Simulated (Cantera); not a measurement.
A perfectly stirred reactor is fed with C2H4 : O2 : N2 = 0.0034 : 0.0046 : 1 (molar parts), equivalence ratio 2.2, at 1.30 bar; it is held at 1298 K, and followed from long to short residence time.

Cantera simulation using GRI-Mech 3.0 (53 species, 325 reactions); the numbers are that mechanism's predictions, not measurements. GRI-Mech 3.0 was tuned for natural gas; its chemistry of ethylene as a main component is partial and can be far from experiment.

x: mole fraction; the columns are a selection and need not sum to one.

```tsv
τ (s)	x C2H4	x O2	x O	x NO2	x H2O	x CH2
8.0	5.37e-5	9.65e-5	1.83e-9	3.39e-12	0.00300	2.66e-9
2.3	8.47e-5	0.000159	5.89e-9	8.23e-12	0.00305	8.05e-9
0.64	0.000137	0.000262	1.96e-8	1.94e-11	0.00304	2.44e-8
0.18	0.000223	0.000435	6.34e-8	4.01e-11	0.00293	6.65e-8
0.052	0.000366	0.000722	1.91e-7	6.93e-11	0.00269	1.53e-7
0.015	0.000610	0.00121	5.18e-7	1.00e-10	0.00229	2.96e-7
0.0042	___	___	___	1.19e-10	___	___
0.0012	0.00164	0.00287	2.25e-6	1.08e-10	0.00105	6.91e-7
0.00034	___	___	___	6.07e-11	___	___
```

Task: Complete the blanks.

Result: 
- 0.0042, x C2H4: 0.00103
- 0.0042, x O2: 0.00196
- 0.0042, x O: 1.20e-6
- 0.0042, x H2O: 0.00171
- 0.0042, x CH2: 4.91e-7
- 0.00034, x C2H4: 0.00237
- 0.00034, x O2: 0.00373
- 0.00034, x O: 3.46e-6
- 0.00034, x H2O: 0.000482
- 0.00034, x CH2: 7.53e-7
